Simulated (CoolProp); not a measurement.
A single-stage vapour-compression cycle with the fluid: evaporating at 229.15 K (dew point), condensing at 279.15 K (bubble point), superheat 0 K, subcooling 5 K, compressor efficiency 0.6, no pressure losses. The same conditions are run with several fluids, on thermodynamics alone (safety and materials aside).

Model: reference Helmholtz-energy equation of state of each fluid (R22: Kamei 1995; CHF3 (R23): Penoncello 2003; R227EA: Lemmon 2016; R407C: Lemmon 2003; carbonyl sulfide: Lemmon 2006; C3F8 (R218): Lemmon 2006), in CoolProp. Blends and air are pseudo-pure fits.

```json
[
 {"fluid": "R22", "cooling COP": "2.32", "pressure ratio": "6.92", "discharge temperature (K)": "357.8", "refrigerating effect (kJ/kg)": "185", "volumetric capacity (kJ/m³)": "755"},
 {"fluid": "CHF3 (R23)", "cooling COP": "1.97", "pressure ratio": "4.82", "discharge temperature (K)": "338.6", "refrigerating effect (kJ/kg)": "136", "volumetric capacity (kJ/m³)": "3500"},
 {"fluid": "R227EA", "cooling COP": "2.19", "pressure ratio": "9.45", "discharge temperature (K)": "292.3", "refrigerating effect (kJ/kg)": "94.8", "volumetric capacity (kJ/m³)": "222"},
 {"fluid": "R407C", "cooling COP": "1.98", "pressure ratio": "9.86", "discharge temperature (K)": "350.5", "refrigerating effect (kJ/kg)": "184", "volumetric capacity (kJ/m³)": "599"},
 {"fluid": "carbonyl sulfide", "cooling COP": "2.32", "pressure ratio": "5.79", "discharge temperature (K)": "387.9", "refrigerating effect (kJ/kg)": "249", "volumetric capacity (kJ/m³)": "1090"},
 {"fluid": "C3F8 (R218)", "cooling COP": "1.99", "pressure ratio": "6.94", "discharge temperature (K)": "280.3", "refrigerating effect (kJ/kg)": "62.1", "volumetric capacity (kJ/m³)": "462"}
]
```
